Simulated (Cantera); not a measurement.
## Equilibrium for titanium nitride, carbide and oxide coatings: Ti + CH₄ + N₂

Feed: 1 mol Ti, 0.13 mol CH₄, 2.3 mol N₂, held at 0.210 bar.

Equilibrium computed with Cantera from the NASA thermochemical tables; the gas is ideal and each condensed phase is pure. Candidate condensed phases: C, C₆H₆, C₇H₈, C₈H₁₈, Ti, TiC, TiN; 93 gas species. Mutual solubility and eutectic melting of coexisting phases are not modelled. TiN, TiC: taken at fixed stoichiometry. Condensed phases not in the tables: solid solutions among these carbides, nitrides and lower oxides. Kinetics and transport are ignored.

```csv
T (K),log p N₂,log p H₂,log p HCN,log p H,log p CH₄,log p HNC,n C(graphite),n TiN(s),n TiC(s)
1100,-0.74,-1.58,-5.81,-8.38,-4.60,-8.35,0.130,1.00,0
1175,-0.74,-1.58,-5.41,-7.70,-4.87,-7.77,0.130,1.00,0
1250,-0.74,-1.58,-5.05,-7.10,-5.11,-7.25,0.130,1.00,0
1325,-0.74,-1.58,-4.74,-6.57,-5.33,-6.79,0.130,1.00,0
1400,-0.74,-1.58,-4.46,-6.10,-5.52,-6.38,0.130,1.00,0
1475,-0.74,-1.58,-4.21,-5.68,-5.69,-6.02,0.129,1.00,0
1550,-0.74,-1.58,-3.98,-5.29,-5.85,-5.69,0.129,1.00,0
1625,-0.74,-1.58,-3.78,-4.94,-5.99,-5.39,0.128,1.00,0
1700,-0.74,-1.58,-3.59,-4.62,-6.12,-5.12,0.127,1.00,0
1775,-0.73,-1.59,-3.54,-4.33,-6.37,-4.99,0,0.873,0.127
1850,-0.73,-1.59,-3.56,-4.07,-6.66,-4.93,0,0.873,0.127
```
log p: log10 of the partial pressure in bar; n: condensed amount in mol.

From 1100 K to 1700 K the condensed part is C(graphite) + TiN(s). From 1775 K to 1850 K the condensed part is TiC(s) + TiN(s).
